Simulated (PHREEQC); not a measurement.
Predominance of As at 10 °C: total As 0.002 mol/kgw, in an inert sodium salt; pH is set by adding NaOH or an inert acid, and the ionic strength runs from 0.11 to 0.23 mol/kgw over the map. No CO2 enters from the air. The second axis is pe, inside the stability field of water, with full redox equilibrium. Only these solids could form: Arsenolite, As_native.  Each point names the form that holds most of the As.

Equilibrium calculation in PHREEQC: ion-association model, wateq4f.dat.

Q: At pe = 2, how does the predominant form change with pH (grid from 1 to 13, step 1)?

A: As_native (solid) at pH 1; H3AsO3 (aq) at pH 2 to 6; HAsO4-2 at pH 7 to 11; AsO4-3 at pH 12 to 13.

Phases and species missing from the database can't appear, and slow reactions may keep a real system off this map. At this temperature some constants are extrapolated from 25 °C, and those without enthalpy data are left unchanged.
